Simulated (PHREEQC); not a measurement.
Part of a PHREEQC output (ion-association model, phreeqc.dat) (species under 1e-09 mol/kgw left out):

```
Initial solution 1.

-----------------------------Solution composition------------------------------

	Elements           Molality       Moles

	C(4)              3.677e-04   3.677e-04  Equilibrium with CO2(g)
	N(5)              2.400e-02   2.400e-02
	Pb                1.200e-02   1.200e-02

----------------------------Description of solution----------------------------

                                       pH  =   4.502      Charge balance
                                       pe  =   4.000
    Specific Conductance (µS/cm,  25°C)  = 2580
                        Density (g/cm³)  =   1.00051
                               Volume (L)  =   1.00348
                        Activity of water  =   0.999
                 Ionic strength (mol/kgw)  =   3.256e-02
                       Mass of water (kg)  =   1.000e+00
                 Total alkalinity (eq/kg)  =   1.620e-14
                       Total CO2 (mol/kg)  =   3.677e-04
                       Temperature (°C)  =  25.00
                  Electrical balance (eq)  =   1.731e-13
 Percent error, 100*(Cat-|An|)/(Cat+|An|)  =   0.00
                               Iterations  =  11
                                  Total H  = 1.110125e+02
                                  Total O  = 5.557899e+01

----------------------------Distribution of species----------------------------

                                               Log       Log       Log    mole V
   Species          Molality    Activity  Molality  Activity     Gamma  cm³/mol

   H+              3.615e-05   3.148e-05    -4.442    -4.502    -0.060      0.00
   H2O             5.551e+01   9.994e-01     1.744    -0.000     0.000     18.07
C(4)          3.677e-04
   CO2             3.377e-04   3.403e-04    -3.471    -3.468     0.003     34.43
   PbHCO3+         2.365e-05   1.999e-05    -4.626    -4.699    -0.073     (0)
   HCO3-           5.641e-06   4.804e-06    -5.249    -5.318    -0.070     24.90
   PbCO3           6.467e-07   6.515e-07    -6.189    -6.186     0.003     (0)
   (CO2)2          2.109e-09   2.125e-09    -8.676    -8.673     0.003     68.87
N(5)          2.400e-02
   NO3-            2.229e-02   1.862e-02    -1.652    -1.730    -0.078     29.63
   PbNO3+          1.707e-03   1.443e-03    -2.768    -2.841    -0.073     (0)
Pb            1.200e-02
   Pb+2            1.026e-02   5.239e-03    -1.989    -2.281    -0.292    -15.12
   PbNO3+          1.707e-03   1.443e-03    -2.768    -2.841    -0.073     (0)
   PbHCO3+         2.365e-05   1.999e-05    -4.626    -4.699    -0.073     (0)
   PbOH+           3.836e-06   3.243e-06    -5.416    -5.489    -0.073     (0)
   Pb2OH+3         1.726e-06   3.804e-07    -5.763    -6.420    -0.657     (0)
   PbCO3           6.467e-07   6.515e-07    -6.189    -6.186     0.003     (0)

------------------------------Saturation indices-------------------------------

  Phase               SI** log IAP   log K(298 K,   1 atm)

  Cerussite        -0.30    -13.43  -13.13  PbCO3
  CO2(g)           -2.00     -3.47   -1.47  CO2	 Pressure   0.0 atm, phi 1.000
  H2(g)           -17.05    -20.15   -3.10  H2
  H2O(g)           -1.50     -0.00    1.50  H2O
  O2(g)           -49.18    -52.07   -2.89  O2
  Pb(OH)2          -1.43      6.72    8.15  Pb(OH)2

**For a gas, SI = log10(fugacity). Fugacity = pressure * phi / 1 atm.
  For ideal gases, phi = 1.
```

Problem. What share of the N does its main species hold, and what mean charge does dissolved N carry?

Solution. NO3- holds 93 % of the N; over all its species the charge per N is -0.86.

This is a speciation only: nothing precipitates in the calculation. Complexes and solids missing from the database can't appear. Rows of some solids may be left out of the saturation table. The pe isn't typed and stays at its default of 4, so the indices of metals, sulfur and redox gases mean little. The printed conductance leaves out ions that have no diffusion coefficient in the database.
